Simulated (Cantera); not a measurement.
A freely propagating, adiabatic, planar premixed flame of 7.29 % C2H4, 16.8 % O2, 75.9 % N2, unburnt at 575 K and 0.987 atm; mixture-averaged transport, grid criteria slope 0.08 and curve 0.16, no radiation.

Detailed kinetics in Cantera: GRI-Mech 3.0 (53 species, 325 reactions). GRI-Mech 3.0 was tuned for natural gas; its chemistry of ethylene as a main component is partial and can be far from experiment. Burning velocities carry a grid error of a few per cent, more on coarse grids.

### Question
Predict: laminar burning velocity; thermal thickness; peak x(H2); peak x(HO2); peak x(H).

### Answer
```
Property                     Value
------------------------  --------
laminar burning velocity  204 cm/s
thermal thickness         0.252 mm
peak x(H2)                  0.0309
peak x(HO2)               0.000782
peak x(H)                   0.0153
```
